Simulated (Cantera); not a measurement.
A perfectly stirred reactor is fed with C₂H₄ : O₂ : N₂ = 0.0059 : 0.0074 : 1 (molar parts), equivalence ratio 2.4, at 500000 Pa; it is held at 1400 K, and followed from long to short residence time.

Cantera simulation using GRI-Mech 3.0 (53 species, 325 reactions); the numbers are that mechanism's predictions, not measurements. GRI-Mech 3.0 was tuned for natural gas; its chemistry of ethylene as a main component is partial and can be far from experiment.

x: mole fraction; the columns are a selection and need not sum to one.

```
τ (s)      x C₂H₄      x O₂    x C₂H₂     x NO   x C₂H₆    x HCN     x NO₂
-------  --------  --------  --------  -------  -------  -------  --------
11        5.12e-5   5.58e-5   0.00161  3.50e-9  1.14e-6  2.02e-7  1.69e-12
3.6           [?]       [?]   0.00168      [?]      [?]      [?]  4.07e-12
1.2      0.000108  0.000162   0.00171  7.97e-9  2.97e-6  3.34e-7  8.70e-12
0.40     0.000163  0.000257   0.00171  1.29e-8  4.31e-6  4.35e-7  1.81e-11
0.13     0.000248  0.000403   0.00168  2.29e-8  6.06e-6  5.87e-7  3.83e-11
0.045    0.000370  0.000610   0.00161  4.11e-8  8.28e-6  7.69e-7  7.65e-11
0.015    0.000565  0.000934   0.00149  7.15e-8  1.16e-5  9.32e-7  1.45e-10
0.0050        [?]       [?]       [?]      [?]      [?]  9.58e-7  2.42e-10
0.0017    0.00131   0.00215   0.00115  1.29e-7  2.35e-5  8.06e-7  3.40e-10
0.00055   0.00197   0.00319  0.000954  1.24e-7  3.13e-5  5.52e-7  4.00e-10
0.00018   0.00283   0.00440  0.000738  9.27e-8  3.51e-5  3.17e-7  3.73e-10
```

### Question
Complete the blanks.

### Answer

- 3.6, x C₂H₄: 7.35e-5
- 3.6, x O₂: 9.84e-5
- 3.6, x NO: 5.28e-9
- 3.6, x C₂H₆: 1.92e-6
- 3.6, x HCN: 2.61e-7
- 0.0050, x C₂H₄: 0.000865
- 0.0050, x O₂: 0.00143
- 0.0050, x C₂H₂: 0.00133
- 0.0050, x NO: 1.07e-7
- 0.0050, x C₂H₆: 1.66e-5
